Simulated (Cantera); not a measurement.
A closed system holds: 1 mol SiC, 0.093 mol CO2, 380 mol N2, equilibrated at 13.3 mbar.

Method: chemical equilibrium by Gibbs-energy minimisation in Cantera with the NASA 1993 tables (ideal gas, pure condensed phases). Candidate condensed phases: C, Si, SiC, SiO2, Si2N2O, Si3N4; 34 gas species. Rates play no part. All values below are at 1923 K.

Base state: N2 0.999, CO 0.000454, Si 0.000164, SiO 3.51e-5 (mole fractions); condensed: SiC(s).

Problem. What changes in the equilibrium state with this change: SiC replaced by Si?

Solution. 
```csv
species,before,after
N2,0.999,0.998
Si,0.000164,0.00127
SiO,3.51e-5,0.000402
CO,0.000454,8.64e-5
Si2,1.80e-7,1.09e-5
Si2N,1.09e-6,6.54e-5
Si2C,3.20e-6,2.48e-5
SiN,5.96e-6,4.63e-5
"SiC(s), mol",0.918,0.0506
"Si(l), mol",0,0.215
```
Mutual solubility and eutectic melting of coexisting phases are not modelled. The tables' values for SiN are old estimates; treat these amounts as uncertain.
